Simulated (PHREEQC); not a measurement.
Predominance of As at 25 °C: total As 0.0006 mol/kgw, Cl 0.00022, in an inert sodium salt; pH is set by adding NaOH or an inert acid, and the ionic strength runs from 0.0035 to 0.14 mol/kgw over the map. No CO2 enters from the air. The second axis is pe, inside the stability field of water, with full redox equilibrium. Only these solids could form: Arsenolite, As_native.  Each point names the form that holds most of the As.

All values are PHREEQC results (ion-association model, wateq4f.dat), not measurements.

Q: At pe = 5, how does the predominant form change with pH (grid from 1 to 13, step 1)?

A: H3AsO3 (aq) at pH 1 to 3; H2AsO4- at pH 4 to 7; HAsO4-2 at pH 8 to 11; AsO4-3 at pH 12 to 13.

Q: At pe = 6.5, how does the predominant form change with pH (grid from 1 to 13, step 1)?

A: H3AsO3 (aq) at pH 1 to 2; H2AsO4- at pH 3 to 7; HAsO4-2 at pH 8 to 11; AsO4-3 at pH 12 to 13.

Phases and species missing from the database can't appear, and slow reactions may keep a real system off this map.  Bromine and chlorine redox is not in the database.
